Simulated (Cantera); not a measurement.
# Dilute partial oxidation

An isothermal, constant-pressure homogeneous reactor starts with 1.76 % C₂H₄, 0.304 % O₂, 97.9 % N₂, at 1298 K and 760 Torr.

Computed with Cantera and GRI-Mech 3.0 (53 species, 325 reactions). GRI-Mech 3.0 was tuned for natural gas; its chemistry of ethylene as a main component is partial and can be far from experiment. GRI-Mech 3.0 stops at C3 and has no aromatics, soot or wall deposition, so with more carbon than oxygen in the feed, carbon stays in small species such as C2H2 where larger ones or solid carbon would form.

```
t (s)       x C₂H₄      x O₂    x HCN     x NO₂   x C₂H₂
--------  --------  --------  -------  --------  -------
0.000100    0.0176   0.00304   <1e-12    <1e-12  3.02e-7
0.000314    0.0176   0.00304   <1e-12    <1e-12  1.74e-6
0.000988    0.0143   0.00174  1.08e-7  3.53e-11  0.00162
0.00311     0.0111  0.000679  2.12e-7  2.51e-11  0.00382
0.00977    0.00836  0.000245  2.40e-7  7.16e-12  0.00616
0.0307     0.00566   8.15e-5  2.46e-7  2.12e-12  0.00869
0.0965     0.00338   2.65e-5  2.46e-7    <1e-12   0.0109
0.304      0.00180   7.99e-6  2.46e-7    <1e-12   0.0124
0.954     0.000927   1.71e-6  2.46e-7    <1e-12   0.0133
3.00      0.000646   9.44e-8  2.46e-7    <1e-12   0.0135
```
x: mole fraction; the columns are a selection and need not sum to one.

Equilibrium at this temperature and pressure: C₂H₄ 0.000154, O₂ <1e-12, HCN 0.0211, NO₂ <1e-12, C₂H₂ 0.00290 (gas phase only).
